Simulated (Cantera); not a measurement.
A closed system holds: 1 mol SiC, 0.22 mol CO2, 30 mol N2, equilibrated at 0.720 Pa.

Cantera equilibrium calculation (NASA polynomials, part measured and part estimated; ideal gas, pure solids and liquids). Candidate condensed phases: C, Si, SiC, SiO2, Si2N2O, Si3N4; 34 gas species. N2 is the only nitrogen source here; it is nearly inert below about 1500 K, so the nitride shown seldom forms there in practice. Mutual solubility and eutectic melting of coexisting phases are not modelled. Rates play no part.

**Question.** What share of the Si ends up in condensed phases as a function of T (°C), at 627, 727, 827, 927, 1027, 1127, 1227, 1327, 1427, 1527, 1627, 1727, 1827, 1927?

**Answer.** 
| T (°C) | Si condensed (%) | as |
|---|---|---|
| 627 | 100.0 | Si2N2O(s) + Si3N4(s) |
| 727 | 100.0 | Si2N2O(s) + Si3N4(s) |
| 827 | 100.0 | SiC(s) + Si2N2O(s) |
| 927 | 100.0 | SiC(s) + Si2N2O(s) |
| 1027 | 97.1 | SiC(s) + Si2N2O(s) |
| 1127 | 89.0 | SiC(s) |
| 1227 | 88.8 | SiC(s) |
| 1327 | 86.9 | SiC(s) |
| 1427 | 80.5 | SiC(s) |
| 1527 | 65.8 | SiC(s) |
| 1627 | 0.0 | - |
| 1727 | 0.0 | - |
| 1827 | 0.0 | - |
| 1927 | 0.0 | - |
